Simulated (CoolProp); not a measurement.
A single-stage vapour-compression cycle with 1-butene: evaporating at 311.15 K (dew point), condensing at 365.15 K (bubble point), superheat 10 K, subcooling 2 K, compressor efficiency 0.8, no pressure losses. Each further row changes one setting.

The numbers come from the reference Helmholtz-energy equation of state, Lemmon 2005 in CoolProp. It is a short technical equation, of lower accuracy than the large ones.

```tsv
case	cooling COP	pressure ratio	discharge temperature (K)	refrigerating effect (kJ/kg)	volumetric capacity (kJ/m³)
as stated	3.41	3.53	376.3	229	2320
evaporating temperature 316.15 K	3.92	3.08	375.9	___	2710
condensing temperature 360.15 K	3.91	___	371.5	243	2460
subcooling 7 K	3.61	3.53	376.3	243	2460
superheat 20 K	3.50	3.53	___	___	2390
compressor efficiency 0.7	___	3.53	___	229	2320
```

Q: What belongs in the gaps?

A: 
- evaporating temperature 316.15 K, refrigerating effect (kJ/kg): 236
- condensing temperature 360.15 K, pressure ratio: 3.19
- superheat 20 K, discharge temperature (K): 385.7
- superheat 20 K, refrigerating effect (kJ/kg): 247
- compressor efficiency 0.7, cooling COP: 2.98
- compressor efficiency 0.7, discharge temperature (K): 380.6
